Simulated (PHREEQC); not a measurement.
Part of a PHREEQC output (ion-association model, phreeqc.dat) (species under 1e-09 mol/kgw left out):

```
Initial solution 1.

-----------------------------Solution composition------------------------------

	Elements           Molality       Moles

	C(4)              1.306e-05   1.306e-05  Equilibrium with CO2(g)
	Cl                1.362e-02   1.362e-02
	K                 1.300e-02   1.300e-02
	Li                1.600e-04   1.600e-04
	Mn(2)             2.300e-04   2.300e-04

----------------------------Description of solution----------------------------

                                       pH  =   5.637      Charge balance
                                       pe  =   4.000
    Specific Conductance (µS/cm,  35°C)  = 2304
                        Density (g/cm³)  =   0.99466
                               Volume (L)  =   1.00638
                        Activity of water  =   1.000
                 Ionic strength (mol/kgw)  =   1.384e-02
                       Mass of water (kg)  =   1.000e+00
                 Total alkalinity (eq/kg)  =  -1.113e-13
                       Total CO2 (mol/kg)  =   1.306e-05
                       Temperature (°C)  =  35.00
                  Electrical balance (eq)  =   3.384e-13
 Percent error, 100*(Cat-|An|)/(Cat+|An|)  =   0.00
                               Iterations  =   8
                                  Total H  = 1.110124e+02
                                  Total O  = 5.550625e+01

----------------------------Distribution of species----------------------------

                                               Log       Log       Log    mole V
   Species          Molality    Activity  Molality  Activity     Gamma  cm³/mol

   H+              2.560e-06   2.307e-06    -5.592    -5.637    -0.045      0.00
   OH-             1.025e-08   9.060e-09    -7.989    -8.043    -0.054     -3.74
   H2O             5.551e+01   9.995e-01     1.744    -0.000     0.000     18.12
C(4)          1.306e-05
   CO2             1.051e-05   1.055e-05    -4.978    -4.977     0.001     34.92
   HCO3-           2.513e-06   2.238e-06    -5.600    -5.650    -0.050     25.38
   MnHCO3+         3.158e-08   2.807e-08    -7.501    -7.552    -0.051     (0)
Cl            1.362e-02
   Cl-             1.361e-02   1.204e-02    -1.866    -1.919    -0.053     18.35
   MnCl+           7.768e-06   6.905e-06    -5.110    -5.161    -0.051     -1.03
   MnCl2           3.618e-08   3.629e-08    -7.442    -7.440     0.001     75.17
K             1.300e-02
   K+              1.300e-02   1.149e-02    -1.886    -1.940    -0.054      9.37
Li            1.600e-04
   Li+             1.600e-04   1.428e-04    -3.796    -3.845    -0.050     -1.58
Mn(2)         2.300e-04
   Mn+2            2.222e-04   1.408e-04    -3.653    -3.851    -0.198    -19.56
   MnCl+           7.768e-06   6.905e-06    -5.110    -5.161    -0.051     -1.03
   MnCl2           3.618e-08   3.629e-08    -7.442    -7.440     0.001     75.17
   MnHCO3+         3.158e-08   2.807e-08    -7.501    -7.552    -0.051     (0)
   MnOH+           3.881e-09   3.450e-09    -8.411    -8.462    -0.051     (0)

------------------------------Saturation indices-------------------------------

  Phase               SI** log IAP   log K(308 K,   1 atm)

  CO2(g)           -3.40     -4.98   -1.58  CO2	 Pressure   0.0 atm, phi 1.000
  H2(g)           -19.34    -22.47   -3.12  H2
  H2O(g)           -1.26     -0.00    1.26  H2O
  Hausmannite     -17.10     41.54   58.64  Mn3O4
  Manganite        -8.28     17.06   25.34  MnOOH
  O2(g)           -41.37    -44.33   -2.96  O2
  Pyrochroite      -7.78      7.42   15.20  Mn(OH)2
  Pyrolusite      -13.14     26.70   39.83  MnO2:H2O
  Rhodochrosite    -2.95    -14.12  -11.16  MnCO3
  Sylvite          -4.81     -3.86    0.95  KCl

**For a gas, SI = log10(fugacity). Fugacity = pressure * phi / 1 atm.
  For ideal gases, phi = 1.
```

**Question.** What share of the C does its main species hold, and what mean charge does dissolved C carry?

**Answer.** CO2 holds 81 % of the C; over all its species the charge per C is -0.19.

This is a speciation only: nothing precipitates in the calculation. Rows of some solids may be left out of the saturation table. The pe isn't typed and stays at its default of 4, so the indices of metals, sulfur and redox gases mean little. Solids whose constants lack an enthalpy keep their 25 °C log K in the table.
